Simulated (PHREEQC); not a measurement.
Part of a PHREEQC output (ion-association model, phreeqc.dat) (species under 1e-09 mol/kgw left out):

```
Initial solution 1.

-----------------------------Solution composition------------------------------

	Elements           Molality       Moles

	Cl                2.408e-01   2.408e-01
	Cu(2)             1.200e-01   1.200e-01
	Na                5.600e-03   5.600e-03
	S(6)              2.800e-03   2.800e-03

----------------------------Description of solution----------------------------

                                       pH  =   3.196      Charge balance
                                       pe  =   4.000
    Specific Conductance (µS/cm,  25°C)  = 19463
                        Density (g/cm³)  =   1.01190
                               Volume (L)  =   1.00460
                        Activity of water  =   0.994
                 Ionic strength (mol/kgw)  =   3.263e-01
                       Mass of water (kg)  =   1.000e+00
                 Total alkalinity (eq/kg)  =  -8.400e-04
                       Temperature (°C)  =  25.00
                  Electrical balance (eq)  =   1.920e-10
 Percent error, 100*(Cat-|An|)/(Cat+|An|)  =   0.00
                               Iterations  =   8
                                  Total H  = 1.110133e+02
                                  Total O  = 5.551742e+01

----------------------------Distribution of species----------------------------

                                               Log       Log       Log    mole V
   Species          Molality    Activity  Molality  Activity     Gamma  cm³/mol

   H+              8.167e-04   6.363e-04    -3.088    -3.196    -0.108      0.00
   H2O             5.551e+01   9.941e-01     1.744    -0.003     0.000     18.07
Cl            2.408e-01
   Cl-             2.221e-01   1.510e-01    -0.653    -0.821    -0.168     18.57
   CuCl+           1.697e-02   1.157e-02    -1.770    -1.937    -0.166      1.35
   CuCl2           8.698e-04   9.377e-04    -3.061    -3.028     0.033     31.02
   CuCl3-          7.368e-07   5.022e-07    -6.133    -6.299    -0.166     (0)
   CuCl4-2         1.517e-09   3.800e-10    -8.819    -9.420    -0.601     (0)
Cu(2)         1.200e-01
   Cu+2            1.006e-01   2.847e-02    -0.997    -1.546    -0.548    -25.60
   CuCl+           1.697e-02   1.157e-02    -1.770    -1.937    -0.166      1.35
   CuSO4           1.569e-03   1.692e-03    -2.804    -2.772     0.033     13.09
   CuCl2           8.698e-04   9.377e-04    -3.061    -3.028     0.033     31.02
   CuCl3-          7.368e-07   5.022e-07    -6.133    -6.299    -0.166     (0)
   CuOH+           6.524e-07   4.447e-07    -6.185    -6.352    -0.166     (0)
   Cu2(OH)2+2      3.014e-07   8.654e-08    -6.521    -7.063    -0.542     (0)
   CuCl4-2         1.517e-09   3.800e-10    -8.819    -9.420    -0.601     (0)
   Cu(OH)2         1.346e-09   1.451e-09    -8.871    -8.838     0.033     (0)
Na            5.600e-03
   Na+             5.592e-03   4.067e-03    -2.252    -2.391    -0.138     -0.79
   NaSO4-          8.280e-06   5.933e-06    -5.082    -5.227    -0.145     18.75
S(6)          2.800e-03
   CuSO4           1.569e-03   1.692e-03    -2.804    -2.772     0.033     13.09
   SO4-2           1.198e-03   2.911e-04    -2.922    -3.536    -0.614     16.55
   HSO4-           2.460e-05   1.801e-05    -4.609    -4.745    -0.135     40.76
   NaSO4-          8.280e-06   5.933e-06    -5.082    -5.227    -0.145     18.75

------------------------------Saturation indices-------------------------------

  Phase               SI** log IAP   log K(298 K,   1 atm)

  H2(g)           -14.44    -17.54   -3.10  H2
  H2O(g)           -1.51     -0.00    1.50  H2O
  Halite           -4.78     -3.21    1.57  NaCl
  O2(g)           -54.41    -57.30   -2.89  O2

**For a gas, SI = log10(fugacity). Fugacity = pressure * phi / 1 atm.
  For ideal gases, phi = 1.
```

Q: What share of the S does its main species hold, and what mean charge does dissolved S carry?

A: CuSO4 holds 56 % of the S; over all its species the charge per S is -0.87.

No solid was allowed to form. Rows of some solids may be left out of the saturation table. The pe isn't typed and stays at its default of 4, so the indices of metals, sulfur and redox gases mean little. The printed conductance leaves out ions that have no diffusion coefficient in the database.
